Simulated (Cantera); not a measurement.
An adiabatic, constant-pressure homogeneous reactor starts with 14.9 % C2H4, 17.9 % O2, 67.2 % N2, at 1300 K and 8.20 bar.

Cantera simulation using GRI-Mech 3.0 (53 species, 325 reactions); the numbers are that mechanism's predictions, not measurements. GRI-Mech 3.0 was tuned for natural gas; its chemistry of ethylene as a main component is partial and can be far from experiment.

Q: Predict: time of steepest temperature rise; temperature at 1.00 s; equilibrium temperature; x(O2) at 1.00 s.

A: time of steepest temperature rise: 85.5 µs
temperature at 1.00 s: 2468 K
equilibrium temperature: 2468 K
x(O2) at 1.00 s: 1.31e-7 (gas-phase equilibrium 1.31e-7)
